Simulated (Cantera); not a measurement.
A closed system holds: 1 mol CuO, a varied amount of CO, 0.65 mol N2, 0.47 mol CH4, at 1.33 mbar.

Equilibrium computed with Cantera from the NASA thermochemical tables; the gas is ideal and each condensed phase is pure. Candidate condensed phases: C, C6H6, C7H8, C8H18, Cu, CuO, Cu(OH)2, Cu2O, H2O; 139 gas species. The numbers say what is thermodynamically allowed, not how fast it happens.

Stable condensed phases, one row left out:

```
T in K \ n(CO) in mol
         1.7 3.3   5 6.7 8.3  10  12  13  15  17  18
   1725    A   B   B   B   B   B   B   B   B   B   B
   1675    A   A   A   A   A   B   B   B   B   B   B
   1575    A   A   A   A   A   A   A   A   A   A   A
   1525    A   A   A   A   A   A   A   A   A   A   A
   1475    A   A   A   A   A   A   A   A   A   A   A
   1425    A   A   A   A   A   A   A   A   A   A   A
   1375    A   A   A   A   A   A   A   A   A   A   A
   1325    A   A   A   A   A   A   A   A   A   A   A
   1275    A   A   A   A   A   A   A   A   A   A   A
   1225    A   A   A   A   A   A   A   A   A   A   A
   1175    A   A   A   A   A   A   A   A   A   A   A
   1125    A   A   A   A   A   A   A   A   A   A   A
   1075    A   A   A   A   A   A   A   A   A   A   A
```

A: Cu; B: gas only.

### Question
Give the row for 1625 K.

### Answer
1.7: Cu; 3.3: Cu; 5: Cu; 6.7: Cu; 8.3: Cu; 10: Cu; 12: Cu; 13: Cu; 15: Cu; 17: Cu; 18: Cu.
